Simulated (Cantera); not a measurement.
**Reactions in the system Cr-N-O**

Cantera with NASA thermochemical tables; ideal gases at 1 bar, condensed phases pure. Values are per mole of reaction as written; species without (g) are pure solids or liquids, kept so even where they would boil at 1 bar.

3 Cr2N + 3 NO(g) = O3(g) + 6 CrN

| T (K) | ΔH° (kJ) | ΔS° (J/K) | ΔG° (kJ) | log10 K |
|---|---|---|---|---|
| 873 | -446.5 | -337.3 | -152.0 | 9.10 |
| 1023 | -446.1 | -336.8 | -101.5 | 5.18 |
| 1173 | -446.8 | -337.5 | -50.9 | 2.27 |
| 1323 | -448.7 | -339.0 | -0.2 | 0.01 |
| 1473 | -451.6 | -341.1 | 50.8 | -1.80 |
| 1623 | -455.3 | -343.4 | 102.1 | -3.29 |
| 1773 | -459.7 | -346.0 | 153.8 | -4.53 |

CrN = Cr + N(g)

| T (K) | ΔH° (kJ) | ΔS° (J/K) | ΔG° (kJ) | log10 K |
|---|---|---|---|---|
| 873 | 588.6 | 136.8 | 469.2 | -28.07 |
| 1023 | 588.5 | 136.7 | 448.7 | -22.91 |
| 1173 | 588.6 | 136.7 | 428.2 | -19.07 |
| 1323 | 588.9 | 137.0 | 407.7 | -16.10 |
| 1473 | 589.6 | 137.5 | 387.1 | -13.73 |
| 1623 | 590.5 | 138.1 | 366.4 | -11.79 |
| 1773 | 591.8 | 138.8 | 345.7 | -10.18 |

N2O(g) + Cr2O3 = 2 CrN + 4 O(g)

```json
[
 {"T (K)": "873", "ΔH° (kJ)": "1826.3", "ΔS° (J/K)": "441.1", "ΔG° (kJ)": "1441.2", "log10 K": "-86.23"},
 {"T (K)": "1023", "ΔH° (kJ)": "1827.5", "ΔS° (J/K)": "442.4", "ΔG° (kJ)": "1374.9", "log10 K": "-70.20"},
 {"T (K)": "1173", "ΔH° (kJ)": "1828.5", "ΔS° (J/K)": "443.4", "ΔG° (kJ)": "1308.5", "log10 K": "-58.27"},
 {"T (K)": "1323", "ΔH° (kJ)": "1829.4", "ΔS° (J/K)": "444.1", "ΔG° (kJ)": "1241.9", "log10 K": "-49.03"},
 {"T (K)": "1473", "ΔH° (kJ)": "1830.2", "ΔS° (J/K)": "444.6", "ΔG° (kJ)": "1175.3", "log10 K": "-41.68"},
 {"T (K)": "1623", "ΔH° (kJ)": "1830.8", "ΔS° (J/K)": "445.0", "ΔG° (kJ)": "1108.5", "log10 K": "-35.68"},
 {"T (K)": "1773", "ΔH° (kJ)": "1831.5", "ΔS° (J/K)": "445.4", "ΔG° (kJ)": "1041.8", "log10 K": "-30.69"}
]
```
